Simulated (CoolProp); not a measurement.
A simple Rankine cycle with acetone: condensing at 328.15 K, boiler at 2.88 MPa, turbine inlet 477.9 K, turbine efficiency 0.7, pump efficiency 0.8, no recuperator. Each further row changes one setting.

Values from CoolProp's reference Helmholtz-energy equation of state, Lemmon 2006. It is a short technical equation, of lower accuracy than the large ones.

```json
[
 {"case": "as stated", "thermal efficiency (%)": "16.2", "net work (kJ/kg)": "103", "heat in (kJ/kg)": "635", "turbine exit temperature (K)": "347.0", "volume ratio over the turbine": "35.2"},
 {"case": "turbine inlet 497.9 K", "thermal efficiency (%)": "16.7", "net work (kJ/kg)": "117", "heat in (kJ/kg)": "697", "turbine exit temperature (K)": "378.2", "volume ratio over the turbine": "32.0"},
 {"case": "condensing temperature 320.15 K", "thermal efficiency (%)": "17.0", "net work (kJ/kg)": "111", "heat in (kJ/kg)": "652", "turbine exit temperature (K)": "339.9", "volume ratio over the turbine": "46.2"},
 {"case": "boiler pressure 2.02 MPa", "thermal efficiency (%)": "15.5", "net work (kJ/kg)": "106", "heat in (kJ/kg)": "684", "turbine exit temperature (K)": "376.4", "volume ratio over the turbine": "21.2"},
 {"case": "turbine efficiency 0.6", "thermal efficiency (%)": "13.8", "net work (kJ/kg)": "87.4", "heat in (kJ/kg)": "635", "turbine exit temperature (K)": "356.9", "volume ratio over the turbine": "36.4"}
]
```
